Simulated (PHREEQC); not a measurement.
Make-up at 25 °C: 23 mmol/kgw SrCl2, 48 mmol/kgw Na2SO4 and 30 mmol/kgw MgSO4. Closed to the air; pH follows from the charge balance.

Computed with PHREEQC (Pitzer model, pitzer.dat).

No solid was allowed to form.

Q: Estimate the specific conductance.

A: specific conductance 16500 µS/cm.

Examples of supersaturated solids here: Celestite. Others may be too. Species that the database lacks are ignored.
